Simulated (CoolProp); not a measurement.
A single-stage vapour-compression cycle with the fluid: evaporating at 250.15 K (dew point), condensing at 314.15 K (bubble point), superheat 2 K, subcooling 0 K, compressor efficiency 0.7, no pressure losses. The same conditions are run with several fluids, on thermodynamics alone (safety and materials aside).

Model: reference Helmholtz-energy equation of state of each fluid (R1224YDZ: Akasaka 2023; trans-2-butene: Lemmon 2005; R1234yf: Lemmon 2022; isobutene: Lemmon 2005; R404A: Lemmon 2003; CH2F2 (R32): Tillner-Roth 1997), in CoolProp. Blends and air are pseudo-pure fits.

Problem. Rank R1224YDZ, trans-2-butene, R1234yf, isobutene, R404A, CH2F2 (R32) by cooling COP, highest first.

Solution. trans-2-butene (2.12), isobutene (2.07), R1224YDZ (2.04), CH2F2 (R32) (1.92), R1234yf (1.77), R404A (1.66)

```json
[
 {"fluid": "R1224YDZ", "pressure ratio": "14.0", "discharge temperature (K)": "334.0", "refrigerating effect (kJ/kg)": "116", "volumetric capacity (kJ/m³)": "150"},
 {"fluid": "trans-2-butene", "pressure ratio": "10.2", "discharge temperature (K)": "344.1", "refrigerating effect (kJ/kg)": "284", "volumetric capacity (kJ/m³)": "286"},
 {"fluid": "R1234yf", "pressure ratio": "7.83", "discharge temperature (K)": "326.9", "refrigerating effect (kJ/kg)": "93.3", "volumetric capacity (kJ/m³)": "716"},
 {"fluid": "isobutene", "pressure ratio": "9.32", "discharge temperature (K)": "339.7", "refrigerating effect (kJ/kg)": "262", "volumetric capacity (kJ/m³)": "372"},
 {"fluid": "R404A", "pressure ratio": "7.00", "discharge temperature (K)": "337.9", "refrigerating effect (kJ/kg)": "93.4", "volumetric capacity (kJ/m³)": "1270"},
 {"fluid": "CH2F2 (R32)", "pressure ratio": "7.02", "discharge temperature (K)": "404.1", "refrigerating effect (kJ/kg)": "233", "volumetric capacity (kJ/m³)": "2300"}
]
```
